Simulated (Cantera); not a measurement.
Cantera run:

```python
import numpy as np
import cantera as ct

gas_names = """
    N2O N CrO3
""".split()
cond_names = """
    CrN(s)
""".split()


# ... load() reads the species with a 1 bar reference pressure and builds the phases ...
species = {s.name: s for s in load("nasa_gas.yaml", gas_names) + load("nasa_condensed.yaml", cond_names)}
# Each term lists the table entries of one substance; the one whose range holds T is used.
reactions = {
    'CrN + 3 N2O(g) = 7 N(g) + CrO3(g)':
        [(-1, ['CrN(s)']), (-3, ['N2O']), (7, ['N']), (1, ['CrO3'])],
}


def pick(names, T):
    return next(species[n] for n in names if species[n].thermo.min_temp <= T <= species[n].thermo.max_temp)


results = []
for label, terms in reactions.items():
    print(label)
    print("     T/K   dH/kJ  dS/(J/K)   dG/kJ   log10 K")
    for T in [1375, 1425, 1475, 1525, 1575, 1625, 1675, 1725, 1775]:
        used = [(nu, pick(names, T)) for nu, names in terms]
        dH = sum(nu * s.thermo.h(T) for nu, s in used) / 1e6
        dS = sum(nu * s.thermo.s(T) for nu, s in used) / 1e3
        dG = dH - T * dS / 1e3
        logK = -dG * 1e6 / (ct.gas_constant * T * np.log(10))
        results.append((label, T, dH, dS, dG, logK, [s.name for _, s in used]))
        print(f"{T:8g} {dH:8.1f} {dS:8.1f} {dG:8.1f} {logK:8.2f}")
```

Output:

```
CrN + 3 N2O(g) = 7 N(g) + CrO3(g)
     T/K   dH/kJ  dS/(J/K)   dG/kJ   log10 K
    1375   2902.9    670.7   1980.7   -75.24
    1425   2902.6    670.5   1947.2   -71.37
    1475   2902.4    670.3   1913.7   -67.77
    1525   2902.0    670.1   1880.1   -64.40
    1575   2901.6    669.8   1846.6   -61.24
    1625   2901.2    669.6   1813.2   -58.28
    1675   2900.7    669.3   1779.7   -55.50
    1725   2900.2    668.9   1746.2   -52.88
    1775   2899.6    668.6   1712.8   -50.40
```

Standard-state values (1 bar) from the NASA 1993 polynomials, evaluated with Cantera. Condensed species are held in their standard states even where they would react or evaporate.
